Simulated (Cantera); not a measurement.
Input: 1 mol SrF2, 28 mol H2, 0.19 mol N2, equilibrated at 975 °C and 0.000825 Torr.

Equilibrium computed with Cantera from the NASA thermochemical tables; the gas is ideal and each condensed phase is pure. Candidate condensed phases: Sr, SrF2; 24 gas species. Rates play no part.

Base state: H2 0.986, N2 0.00670, HF 0.00283, SrF2 0.00189, SrF 0.00182, Sr 0.000506, H 0.000442 (mole fractions); condensed: SrF2(s).

**Question.** What changes in the equilibrium state with this change: temperature from 975 °C to 1552 °C?

**Answer.** 
| species | before | after |
|---|---|---|
| H2 | 0.986 | 0.594 |
| H | 0.000442 | 0.324 |
| HF | 0.00283 | 0.0488 |
| Sr | 0.000506 | 0.0213 |
| SrF2 | 0.00189 | 0.000397 |
| SrF | 0.00182 | 0.00616 |
| SrF2(s), mol | 0.880 | 0 |

**Question.** What changes in the equilibrium state with this change: pressure from 0.000825 Torr to 97.5 Torr?

**Answer.** 
```json
[
 {"species": "H2", "before": "0.986", "after": "0.993"},
 {"species": "N2", "before": "0.00670", "after": "0.00674"},
 {"species": "H", "before": "0.000442", "after": "1.29e-6"},
 {"species": "HF", "before": "0.00283", "after": "8.86e-7"},
 {"species": "SrF2", "before": "0.00189", "after": "1.60e-8"},
 {"species": "Sr", "before": "0.000506", "after": "3.72e-7"},
 {"species": "SrF", "before": "0.00182", "after": "1.43e-7"},
 {"species": "SrF2(s), mol", "before": "0.880", "after": "1.000"}
]
```

**Question.** What changes in the equilibrium state with this change: temperature from 975 °C to 1250 °C?

**Answer.** 
```json
[
 {"species": "H2", "before": "0.986", "after": "0.905"},
 {"species": "HF", "before": "0.00283", "after": "0.0347"},
 {"species": "H", "before": "0.000442", "after": "0.0210"},
 {"species": "SrF", "before": "0.00182", "after": "0.0166"},
 {"species": "Sr", "before": "0.000506", "after": "0.00902"},
 {"species": "SrF2", "before": "0.00189", "after": "0.00764"},
 {"species": "N2", "before": "0.00670", "after": "0.00633"},
 {"species": "SrF2(s), mol", "before": "0.880", "after": "0"}
]
```
